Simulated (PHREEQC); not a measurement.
Part of a PHREEQC output (ion-association model, wateq4f.dat) (species under 1e-09 mol/kgw left out):

```
Initial solution 1.

-----------------------------Solution composition------------------------------

	Elements           Molality       Moles

	F                 1.740e-01   1.740e-01
	N(-3)             5.800e-02   5.800e-02
	Si                2.900e-02   2.900e-02

----------------------------Description of solution----------------------------

                                       pH  =   3.143      Charge balance
                                       pe  =   4.000
                        Activity of water  =   0.998
                 Ionic strength (mol/kgw)  =   8.689e-02
                       Mass of water (kg)  =   1.000e+00
                 Total alkalinity (eq/kg)  =  -1.160e-01
                       Temperature (°C)  =  40.00
                  Electrical balance (eq)  =  -1.159e-11
 Percent error, 100*(Cat-|An|)/(Cat+|An|)  =  -0.00
                               Iterations  =  14
                                  Total H  = 1.112523e+02
                                  Total O  = 5.551015e+01

----------------------------Distribution of species----------------------------

                                               Log       Log       Log    mole V
   Species          Molality    Activity  Molality  Activity     Gamma  cm³/mol

   H+              8.695e-04   7.194e-04    -3.061    -3.143    -0.082      0.00
   H2O             5.551e+01   9.984e-01     1.744    -0.001     0.000     18.16
F             1.740e-01
   SiF6-2          2.802e-02   1.077e-02    -1.553    -1.968    -0.415     (0)
   HF              2.999e-03   3.059e-03    -2.523    -2.514     0.009     (0)
   F-              2.799e-03   2.147e-03    -2.553    -2.668    -0.115     (0)
   HF2-            3.594e-05   2.757e-05    -4.444    -4.560    -0.115     (0)
   H2F2            1.371e-05   1.399e-05    -4.863    -4.854     0.009     (0)
N(-3)         5.800e-02
   NH4+            5.800e-02   4.547e-02    -1.237    -1.342    -0.106     (0)
   NH3             9.858e-08   9.858e-08    -7.006    -7.006     0.000     (0)
Si            2.900e-02
   SiF6-2          2.802e-02   1.077e-02    -1.553    -1.968    -0.415     (0)
   H4SiO4          9.828e-04   1.003e-03    -3.008    -2.999     0.009     (0)

------------------------------Saturation indices-------------------------------

  Phase               SI** log IAP   log K(313 K,   1 atm)

  Chalcedony        0.39     -3.00   -3.39  SiO2
  Cristobalite      0.40     -3.00   -3.39  SiO2
  H2(g)           -14.29    -17.50   -3.21  H2
  H2O(g)           -1.14     -0.00    1.14  H2O
  NH3(g)           -8.49     -7.01    1.48  NH3
  O2(g)           -49.79    -52.78   -2.98  O2
  Quartz            0.77     -3.00   -3.77  SiO2
  Silicagel        -0.14     -3.00   -2.86  SiO2
  SiO2(a)          -0.40     -3.00   -2.59  SiO2

**For a gas, SI = log10(fugacity). Fugacity = pressure * phi / 1 atm.
  For ideal gases, phi = 1.
```

Task: What share of the Si does its main species hold, and what mean charge does dissolved Si carry?

Result: SiF6-2 holds 97 % of the Si; over all its species the charge per Si is -1.93.

Precipitation was switched off in this run. Saturation is exceeded, for instance for Quartz (slow to form), Chalcedony (slow to form); the values hold only as long as no solid forms. At this temperature some constants are extrapolated from 25 °C, and those without enthalpy data are left unchanged. SiF6-2 is the database's only silicon fluoride. Rows of some solids may be left out of the saturation table. The pe isn't typed and stays at its default of 4, so the indices of metals, sulfur and redox gases mean little. Solids whose constants lack an enthalpy keep their 25 °C log K in the table.
